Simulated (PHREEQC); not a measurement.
Part of a PHREEQC output (ion-association model, phreeqc.dat) (species under 1e-09 mol/kgw left out):

```
Initial solution 1.

-----------------------------Solution composition------------------------------

	Elements           Molality       Moles

	Cl                1.400e-01   1.400e-01
	F                 4.200e-02   4.200e-02
	N(-3)             1.450e-02   1.450e-02
	P                 4.600e-04   4.600e-04
	Si                6.500e-03   6.500e-03

----------------------------Description of solution----------------------------

                                       pH  =   0.972      Charge balance
                                       pe  =   4.000
    Specific Conductance (µS/cm,  60°C)  = 88951
                        Density (g/cm³)  =   0.98633
                               Volume (L)  =   1.02053
                        Activity of water  =   0.995
                 Ionic strength (mol/kgw)  =   1.521e-01
                       Mass of water (kg)  =   1.000e+00
                 Total alkalinity (eq/kg)  =  -1.680e-01
                       Temperature (°C)  =  60.00
                  Electrical balance (eq)  =   4.396e-15
 Percent error, 100*(Cat-|An|)/(Cat+|An|)  =   0.00
                               Iterations  =  11
                                  Total H  = 1.112332e+02
                                  Total O  = 5.551801e+01

----------------------------Distribution of species----------------------------

                                               Log       Log       Log    mole V
   Species          Molality    Activity  Molality  Activity     Gamma  cm³/mol

   H+              1.336e-01   1.067e-01    -0.874    -0.972    -0.098      0.00
   H2O             5.551e+01   9.947e-01     1.744    -0.002     0.000     18.32
Cl            1.400e-01
   Cl-             1.400e-01   1.010e-01    -0.854    -0.996    -0.142     18.51
F             4.200e-02
   HF              1.784e-02   1.848e-02    -1.749    -1.733     0.015     13.56
   SiF6-2          4.011e-03   1.224e-03    -2.397    -2.912    -0.515     44.78
   F-              8.268e-05   5.905e-05    -4.083    -4.229    -0.146     -1.33
   HF2-            6.443e-06   4.795e-06    -5.191    -5.319    -0.128     23.07
N(-3)         1.450e-02
   NH4+            1.450e-02   1.002e-02    -1.839    -1.999    -0.161     18.56
P             4.600e-04
   H3PO4           4.337e-04   4.492e-04    -3.363    -3.348     0.015     48.67
   H2PO4-          2.626e-05   1.969e-05    -4.581    -4.706    -0.125     32.90
Si            6.500e-03
   SiF6-2          4.011e-03   1.224e-03    -2.397    -2.912    -0.515     44.78
   H4SiO4          2.489e-03   2.578e-03    -2.604    -2.589     0.015     50.07

------------------------------Saturation indices-------------------------------

  Phase               SI** log IAP   log K(333 K,   1 atm)

  Chalcedony        0.60     -2.58   -3.19  SiO2
  H2(g)           -10.09    -13.23   -3.14  H2
  H2O(g)           -0.71     -0.00    0.71  H2O
  NH3(g)          -10.47     -9.32    1.16  NH3
  O2(g)           -52.75    -55.82   -3.06  O2
  Quartz            0.94     -2.58   -3.52  SiO2
  SiO2(a)          -0.13     -2.58   -2.45  SiO2

**For a gas, SI = log10(fugacity). Fugacity = pressure * phi / 1 atm.
  For ideal gases, phi = 1.
```

Question: What share of the P does its main species hold, and what mean charge does dissolved P carry?

Answer: H3PO4 holds 94 % of the P; over all its species the charge per P is -0.06.

Precipitation was switched off in this run. Examples of supersaturated solids here: Quartz (slow to form), Chalcedony (slow to form). Others may be too. Species that the database lacks are ignored. At this temperature some constants are extrapolated from 25 °C, and those without enthalpy data are left unchanged. SiF6-2 is the database's only silicon fluoride. Rows of some solids may be left out of the saturation table. The pe isn't typed and stays at its default of 4, so the indices of metals, sulfur and redox gases mean little. The printed conductance leaves out ions that have no diffusion coefficient in the database. Solids whose constants lack an enthalpy keep their 25 °C log K in the table.
